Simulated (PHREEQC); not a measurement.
0.036 g of hydrous ferric oxide (600 m²/g; 0.2 weak and 0.005 strong sites per Fe, Dzombak-Morel constants, diffuse double layer) in 1 kg of water with 0.05 mol/kgw of an inert sodium salt and 0.029 mmol/kgw CdCl2, at 25 °C; the pH is set by adding NaOH or the inert anion's acid. Oxygen alone is held at its pressure in air (log pO2 = -0.68). CO2 from the air is kept out. Precipitation was switched off in this run.

Base run: PHREEQC, ion-association model, wateq4f.dat. Each further column changes one thing. The table gives surface charge σ (C/m²).

```tsv
pH	base	background salt from 0.05 to 0.005 mol/kgw	oxide from 0.036 to 0.18 g/kgw
4	0.294	0.183	0.294
5	0.181	0.091	0.181
6	0.090	0.038	0.090
6.5	0.059	0.024	0.059
7.5	0.022	0.008	0.020
8.5	0.007	0.003	-0.007
9.5	-0.013	-0.005	-0.040
10	-0.027	-0.011	-0.065
11	-0.066	-0.033	-0.142
12	-0.107	-0.087	-0.250
```

In at least one series the solution becomes supersaturated in solids that the run did not let form, among them Cd(OH)2.
